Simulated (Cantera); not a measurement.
Reactions in the system H-Hg-O

Cantera with NASA thermochemical tables; ideal gases at 1 bar, condensed phases pure. Values are per mole of reaction as written; species without (g) are pure solids or liquids, kept so even where they would boil at 1 bar.

H₂O(g) + Hg → HgO + H₂(g)

```
T (K)  ΔH° (kJ)  ΔS° (J/K)  ΔG° (kJ)  log10 K
-----  --------  ---------  --------  -------
400       152.4      -59.9     176.4   -23.03
425       152.8      -58.9     177.9   -21.86
450       153.3      -57.9     179.3   -20.82
475       153.7      -57.0     180.8   -19.88
500       154.2      -56.0     182.2   -19.03
525       154.6      -55.1     183.6   -18.26
550       155.1      -54.2     184.9   -17.56
575       155.6      -53.4     186.3   -16.92
600       156.1      -52.5     187.6   -16.33
625       156.6      -51.7     188.9   -15.79
650       157.1      -50.9     190.2   -15.28
```
